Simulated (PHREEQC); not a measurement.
Dissolve 0.035 mol/kgw NaHCO3, 0.0025 mol/kgw NaF and 0.011 mol/kgw KCl at 25 °C. Closed to the air; pH follows from the charge balance.

Model: ion-association model, phreeqc.dat, run in PHREEQC.

Problem. Give the saturation index SI = log(IAP/K) of Sylvite (KCl), Halite (NaCl), before anything precipitates. Which could form?

Solution. Sylvite -4.99; Halite -5.13. All of them are undersaturated. (pH 8.12.)

A positive SI says that a solid can form, not how fast.
